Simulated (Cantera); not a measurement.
Charge: 1 mol CHF3, 0.25 mol HCl, at 1100 K and 1.00 Torr.

Method: chemical equilibrium by Gibbs-energy minimisation in Cantera with the NASA 1993 tables (ideal gas, pure condensed phases). Candidate condensed phases: C, C6H6, C7H8, C8H18; 118 gas species. Gases not in the tables: C2F6 and larger saturated fluorocarbons. Rates play no part.

Base state: HF 0.606, CF4 0.270, HCl 0.0991, Cl2 0.0174, Cl 0.00548, CClF3 0.00158, CCl2F2 1.05e-5 (mole fractions); condensed: C(graphite).

What changes in the equilibrium state with this change: HCl from 0.25 to 0.031 mol?


```tsv
species	before	after
HF	0.606	0.655
CF4	0.270	0.325
HCl	0.0991	0.0179
Cl2	0.0174	0.000533
CCl2F2	1.05e-5	3.52e-7
Cl	0.00548	0.000958
CClF3	0.00158	0.000317
C(graphite), mol	0.518	0.501
```
